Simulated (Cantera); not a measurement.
A closed system holds: 1 mol Ti(NMe₂)₄, 2.6 mol C₃H₈, 270 mol N₂, held at 1173.15 K and 3700 Pa.

Method: chemical equilibrium by Gibbs-energy minimisation in Cantera with the NASA 1993 tables (ideal gas, pure condensed phases). Candidate condensed phases: C, C₆H₆, C₇H₈, C₈H₁₈, Ti, TiC, TiN; 93 gas species. The feed counts by its element totals alone. TiN: taken at fixed stoichiometry. Rates play no part.

### Question
What is the equilibrium state?

### Answer
```
Quantity                             Result
--------------------------------  ---------
x(N₂)                                 0.924
x(H₂)                                0.0762
x(HCN)                              1.46e-5
x(CH₄)                              4.17e-6
n(C(graphite))                     15.8 mol
n(TiN(s))                          1.00 mol
gas amount                        293.9 mol
log10 activity of Ti(β) (absent)      -9.37
```
